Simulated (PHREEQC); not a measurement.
**Spent oxide etchant**

Solution (88 °C): 0.0038 mol NH4HF2, 0.0061 mol H2SiF6 and 7.6e-05 mol H3BO3 per kg of water. Closed to the air; pH follows from the charge balance.

All values are PHREEQC results (ion-association model, wateq4f.dat), not measurements.

Problem. Give the saturation index SI = log(IAP/K) of Chalcedony (SiO2), Quartz (SiO2), SiO2(a) (SiO2), before anything precipitates. Which could form?

Solution. Chalcedony +0.27; Quartz +0.53; SiO2(a) -0.40. Supersaturated: Chalcedony, Quartz. (pH 2.33.)

At this temperature some constants are extrapolated from 25 °C, and those without enthalpy data are left unchanged. SiF6-2 is the database's only silicon fluoride. Real BF4- forms and hydrolyses slowly; the run takes it at equilibrium.

A positive SI says that a solid can form, not how fast.
